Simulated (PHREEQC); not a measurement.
PHREEQC input (ion-association model, wateq4f.dat):

```
SOLUTION 1
  temp 60
  units mmol/kgw
  pH 7 charge
  S(6) 28.9
  Cl 3.3
  Fe(3) 1.1
  Mn(2) 3.9
END
```

Output:

```
Initial solution 1.

-----------------------------Solution composition------------------------------

	Elements           Molality       Moles

	Cl                3.300e-03   3.300e-03
	Fe(3)             1.100e-03   1.100e-03
	Mn(2)             3.900e-03   3.900e-03
	S(6)              2.890e-02   2.890e-02

----------------------------Description of solution----------------------------

                                       pH  =   1.599      Charge balance
                                       pe  =   4.000
                        Activity of water  =   0.999
                 Ionic strength (mol/kgw)  =   4.576e-02
                       Mass of water (kg)  =   1.000e+00
                 Total alkalinity (eq/kg)  =  -5.220e-02
                       Temperature (°C)  =  60.00
                  Electrical balance (eq)  =   1.095e-13
 Percent error, 100*(Cat-|An|)/(Cat+|An|)  =   0.00
                               Iterations  =  14
                                  Total H  = 1.110625e+02
                                  Total O  = 5.562186e+01

----------------------------Distribution of species----------------------------

                                               Log       Log       Log    mole V
   Species          Molality    Activity  Molality  Activity     Gamma  cm³/mol

   H+              2.963e-02   2.516e-02    -1.528    -1.599    -0.071      0.00
   OH-             4.569e-12   3.685e-12   -11.340   -11.434    -0.093     (0)
   H2O             5.551e+01   9.989e-01     1.744    -0.000     0.000     18.32
Cl            3.300e-03
   Cl-             3.278e-03   2.648e-03    -2.484    -2.577    -0.093     (0)
   MnCl+           1.679e-05   1.377e-05    -4.775    -4.861    -0.086     (0)
   FeCl+2          5.132e-06   2.324e-06    -5.290    -5.634    -0.344     (0)
   MnCl2           1.575e-08   1.592e-08    -7.803    -7.798     0.005     (0)
   FeCl2+          1.249e-08   1.019e-08    -7.903    -7.992    -0.089     (0)
   MnCl3-          1.415e-11   1.161e-11   -10.849   -10.935    -0.086     (0)
   FeCl3           2.669e-12   2.697e-12   -11.574   -11.569     0.005     (0)
Fe(3)         1.100e-03
   FeSO4+          8.274e-04   6.787e-04    -3.082    -3.168    -0.086     (0)
   FeHSO4+2        1.219e-04   5.383e-05    -3.914    -4.269    -0.355     (0)
   Fe(SO4)2-       5.915e-05   4.822e-05    -4.228    -4.317    -0.089     (0)
   Fe+3            4.693e-05   1.077e-05    -4.329    -4.968    -0.639     (0)
   FeOH+2          3.853e-05   1.745e-05    -4.414    -4.758    -0.344     (0)
   FeCl+2          5.132e-06   2.324e-06    -5.290    -5.634    -0.344     (0)
   Fe(OH)2+        9.136e-07   7.526e-07    -6.039    -6.123    -0.084     (0)
   Fe2(OH)2+4      5.898e-08   2.246e-09    -7.229    -8.649    -1.419     (0)
   FeCl2+          1.249e-08   1.019e-08    -7.903    -7.992    -0.089     (0)
   Fe(OH)3         1.492e-11   1.508e-11   -10.826   -10.822     0.005     (0)
   Fe3(OH)4+5      3.239e-12   1.962e-14   -11.490   -13.707    -2.218     (0)
   FeCl3           2.669e-12   2.697e-12   -11.574   -11.569     0.005     (0)
   Fe(OH)4-        2.334e-18   1.922e-18   -17.632   -17.716    -0.084     (0)
H(0)          6.493e-15
   H2              3.247e-15   3.281e-15   -14.489   -14.484     0.005     (0)
Mn(2)         3.900e-03
   Mn+2            2.710e-03   1.277e-03    -2.567    -2.894    -0.327     (0)
   MnSO4           1.174e-03   1.186e-03    -2.931    -2.926     0.005     (0)
   MnCl+           1.679e-05   1.377e-05    -4.775    -4.861    -0.086     (0)
   MnCl2           1.575e-08   1.592e-08    -7.803    -7.798     0.005     (0)
   MnOH+           2.041e-11   1.674e-11   -10.690   -10.776    -0.086     (0)
   MnCl3-          1.415e-11   1.161e-11   -10.849   -10.935    -0.086     (0)
   Mn(OH)3-        1.543e-33   1.266e-33   -32.811   -32.898    -0.086     (0)
O(0)          0.000e+00
   O2              0.000e+00   0.000e+00   -53.309   -53.304     0.005     (0)
S(6)          2.890e-02
   HSO4-           2.029e-02   1.655e-02    -1.693    -1.781    -0.088     (0)
   SO4-2           6.372e-03   2.874e-03    -2.196    -2.542    -0.346     (0)
   MnSO4           1.174e-03   1.186e-03    -2.931    -2.926     0.005     (0)
   FeSO4+          8.274e-04   6.787e-04    -3.082    -3.168    -0.086     (0)
   FeHSO4+2        1.219e-04   5.383e-05    -3.914    -4.269    -0.355     (0)
   Fe(SO4)2-       5.915e-05   4.822e-05    -4.228    -4.317    -0.089     (0)

------------------------------Saturation indices-------------------------------

  Phase               SI** log IAP   log K(333 K,   1 atm)

  Birnessite      -32.10     11.50   43.60  MnO2
  Fe(OH)2.7Cl.3     1.62     -1.42   -3.04  Fe(OH)2.7Cl0.3
  Fe(OH)3(a)       -5.06     -0.17    4.89  Fe(OH)3
  Goethite          1.94     -0.17   -2.12  FeOOH
  H2(g)           -11.20    -14.48   -3.29  H2
  H2O(g)           -0.70     -0.00    0.70  H2O
  Hausmannite     -41.17     12.11   53.28  Mn3O4
  Hematite          6.04     -0.34   -6.38  Fe2O3
  JarositeH        -2.36    -11.99   -9.64  (H3O)Fe3(SO4)2(OH)6
  Maghemite        -6.73     -0.34    6.39  Fe2O3
  Manganite       -19.44      5.90   25.34  MnOOH
  MnCl2:4H2O      -12.10     -8.05    4.05  MnCl2:4H2O
  MnSO4            -6.91     -5.44    1.48  MnSO4
  Nsutite         -31.06     11.50   42.56  MnO2
  O2(g)           -50.24    -53.30   -3.06  O2
  Pyrochroite     -14.90      0.30   15.20  Mn(OH)2
  Pyrolusite      -24.86     11.50   36.37  MnO2

**For a gas, SI = log10(fugacity). Fugacity = pressure * phi / 1 atm.
  For ideal gases, phi = 1.
```

This is a speciation only: nothing precipitates in the calculation. The solution is supersaturated, for example in Hematite (slow to form), Goethite (slow to form), so a real one may precipitate; this is no full list. Constants without temperature data keep their 25 °C values here. Rows of some solids may be left out of the saturation table. The pe isn't typed and stays at its default of 4, so the indices of metals, sulfur and redox gases mean little. Solids whose constants lack an enthalpy keep their 25 °C log K in the table.
